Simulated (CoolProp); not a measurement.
The fluid at 440.47 K and 12.9 MPa flows at 1.1 m/s in a round tube of 100 mm bore and 15 µm roughness, fully developed (64/Re and Nu = 3.66 if laminar; Colebrook and Gnielinski if turbulent). The same conditions are run with several fluids, on thermodynamics alone (safety and materials aside).

Computed with CoolProp (reference Helmholtz-energy equation of state of each fluid (CHF3 (R23): Penoncello 2003; R124: de Vries 1995; CF4 (R14): Platzer 1990; propane: Lemmon 2009; sulfur hexafluoride: Guder 2009)). The equations of Platzer and Polt are older, rougher fits.

```json
[
 {"fluid": "CHF3 (R23)", "Reynolds number": "1180000", "Darcy friction factor": "0.0140", "pressure drop (Pa/m)": "25.5", "heat-transfer coefficient (W/(m² K))": "739", "mass flow (kg/h)": "9380"},
 {"fluid": "R124", "Reynolds number": "1190000", "Darcy friction factor": "0.0139", "pressure drop (Pa/m)": "76.2", "heat-transfer coefficient (W/(m² K))": "1700", "mass flow (kg/h)": "28100"},
 {"fluid": "CF4 (R14)", "Reynolds number": "1160000", "Darcy friction factor": "0.0140", "pressure drop (Pa/m)": "26.6", "heat-transfer coefficient (W/(m² K))": "601", "mass flow (kg/h)": "9790"},
 {"fluid": "propane", "Reynolds number": "946000", "Darcy friction factor": "0.0142", "pressure drop (Pa/m)": "24.4", "heat-transfer coefficient (W/(m² K))": "1600", "mass flow (kg/h)": "8850"},
 {"fluid": "sulfur hexafluoride", "Reynolds number": "1730000", "Darcy friction factor": "0.0137", "pressure drop (Pa/m)": "55.5", "heat-transfer coefficient (W/(m² K))": "1310", "mass flow (kg/h)": "20900"}
]
```

Transport values come from each fluid's own correlations; those of R124, CF4 (R14) are estimates that may be off by 10 % or more.
